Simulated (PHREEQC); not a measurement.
0.026 mol of Pyrite (FeS2) reacts with 1 kg of water at 25 °C by the database's rate law, with log area 0.9 (m² per mol), exponents 0.67, 0.5 (O2) and -0.11 (H+). O2 is buffered at 0.21 atm. The system is closed to CO2. Nothing may precipitate in this run.

The numbers come from PHREEQC with the ion-association model, phreeqc.dat.

| time (s) | pH | dissolved Fe (mol/kgw) | dissolved S (mol/kgw) |
|---|---|---|---|
| 9000 | 5.57 | 8.92e-7 | 1.78e-6 |
| 14300 | ? | 1.35e-6 | 2.70e-6 |
| 22600 | 5.21 | 2.04e-6 | 4.08e-6 |
| 35800 | 5.04 | 3.09e-6 | 6.18e-6 |
| 56800 | ? | 4.69e-6 | 9.38e-6 |
| 90000 | 4.68 | 7.11e-6 | 1.42e-5 |
| 143000 | 4.51 | 1.08e-5 | 2.16e-5 |
| 226000 | ? | 1.63e-5 | 3.27e-5 |
| 358000 | 4.16 | 2.48e-5 | 4.95e-5 |
| 568000 | ? | 3.76e-5 | 7.52e-5 |
| 900000 | 3.83 | 5.70e-5 | 0.000114 |
| 1430000 | ? | 8.68e-5 | 0.000174 |
| 2260000 | ? | 0.000131 | 0.000263 |
| 3580000 | ? | 0.000200 | 0.000400 |
| 5680000 | ? | 0.000305 | 0.000609 |
| 9000000 | 3.12 | 0.000464 | 0.000929 |

Problem. Some entries are withheld; supply them.

Solution. 
- 14300, pH: 5.39
- 56800, pH: 4.86
- 226000, pH: 4.33
- 568000, pH: 4.00
- 1430000, pH: 3.67
- 2260000, pH: 3.52
- 3580000, pH: 3.38
- 5680000, pH: 3.25

Along this series the solution becomes supersaturated in solids that the run did not let form, among them Fe(OH)3(a).
